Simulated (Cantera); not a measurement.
Predominance diagram of V at 1200 K against the partial pressures of O2 and N2 (log10, bar). Standard-state values (1 bar) from the NASA 1993 polynomials, evaluated with Cantera. Candidates: V(s), VN(s), VO(s), V2O3(s), V2O4(s), V2O5(l). Only these pure phases compete in this equilibrium. VN, VO: taken at fixed stoichiometry. Not in the tables: V3O5 to V6O13, V2N.

```
log p(N2) \ log p(O2)
        columns: -14, -13.4, -12.7, -12.1, -11.5, -10.8, -10.2, -9.5, -8.9, -8.3, -7.6, -7, -6.4, -5.7, -5.1, -4.5, -3.8, -3.2, -2.5, -1.9, -1.3, -0.6, 0
      1  A A A A A A A B B B B B B B B B B B C C C C C
   -1.4  A A A A A A A B B B B B B B B B B B C C C C C
   -3.8  A A A A A A A B B B B B B B B B B B C C C C C
   -6.1  A A A A A A A B B B B B B B B B B B C C C C C
   -8.5  A A A A A A A B B B B B B B B B B B C C C C C
  -10.9  A A A A A A A B B B B B B B B B B B C C C C C
  -13.2  A A A A A A A B B B B B B B B B B B C C C C C
  -15.6  A A A A A A A B B B B B B B B B B B C C C C C
    -18  A A A A A A A B B B B B B B B B B B C C C C C
```

A: V2O3(s); B: V2O4(s); C: V2O5(l).
